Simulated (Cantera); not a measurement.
Feed: 1 mol SiC, 0.35 mol H2O, a varied amount of N2, at 1 atm.

Method: chemical equilibrium by Gibbs-energy minimisation in Cantera with the NASA 1993 tables (ideal gas, pure condensed phases). Candidate condensed phases: C, C6H6, C7H8, C8H18, H2O, Si, SiC, SiO2, Si2N2O, Si3N4; 151 gas species. Mutual solubility and eutectic melting of coexisting phases are not modelled. Rates play no part.

Stable condensed phases, one row left out:

```
T in K \ n(N2) in mol
          14  36  59  81 100 130 150 170 190 220 240 260 280
   2223    A   A   A   A   A   A   A   A   A   A   A   A   A
   2173    A   A   A   A   A   A   A   A   A   A   A   A   A
   2123    A   A   A   A   A   A   A   A   A   A   A   A   A
   2073    B   B   B   B   B   B   B   B   B   B   B   B   B
   1973    C   B   B   B   B   B   B   B   B   B   B   B   B
   1923    C   D   B   B   B   B   B   B   B   B   B   B   B
   1873    C   C   B   B   B   B   B   B   B   B   B   B   B
   1823    C   C   D   B   B   B   B   B   B   B   B   B   B
   1773    E   C   C   D   D   B   B   B   B   B   B   B   B
   1723    E   E   E   C   D   D   B   B   B   B   B   B   B
   1673    F   F   F   F   F   F   F   F   F   F   F   F   G
   1623    F   F   F   F   F   F   F   F   F   F   F   F   F
   1573    F   F   F   F   F   F   F   F   F   F   F   F   F
```

A: SiC; B: SiC + Si3N4; C: SiC + Si2N2O; D: SiC + Si2N2O + Si3N4; E: C + SiC + Si2N2O; F: C + Si2N2O + Si3N4; G: C + Si3N4.

**Question.** Give the row for 2023 K.

**Answer.** 14: SiC + Si2N2O; 36: SiC + Si3N4; 59: SiC + Si3N4; 81: SiC + Si3N4; 100: SiC + Si3N4; 130: SiC + Si3N4; 150: SiC + Si3N4; 170: SiC + Si3N4; 190: SiC + Si3N4; 220: SiC + Si3N4; 240: SiC + Si3N4; 260: SiC + Si3N4; 280: SiC + Si3N4.
